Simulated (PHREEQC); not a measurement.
# Acid mine or pickling water

Model water analysis in mmol/kgw, 40 °C, pH 1.87, pe 9.5:

```
constituent  mmol/kgw
-----------  --------
Na               10.6
K              0.0046
Ca               6.04
Mg               2.25
Cl                4.6
S(6)             30.9
Si              0.264
Fe(3)            5.41
```

Na is adjusted to close the charge balance.
Valence states are taken as typed.

Equilibrium calculation in PHREEQC: ion-association model, phreeqc.dat.

Task: Give the saturation index SI = log(IAP/K) of Jarosite-K (KFe3(SO4)2(OH)6), Chalcedony (SiO2), Quartz (SiO2), before anything precipitates. Which could form?

Result: Jarosite-K -1.52; Chalcedony -0.19; Quartz +0.20. Supersaturated: Quartz. (pH 1.87.)

At this temperature some constants are extrapolated from 25 °C, and those without enthalpy data are left unchanged.
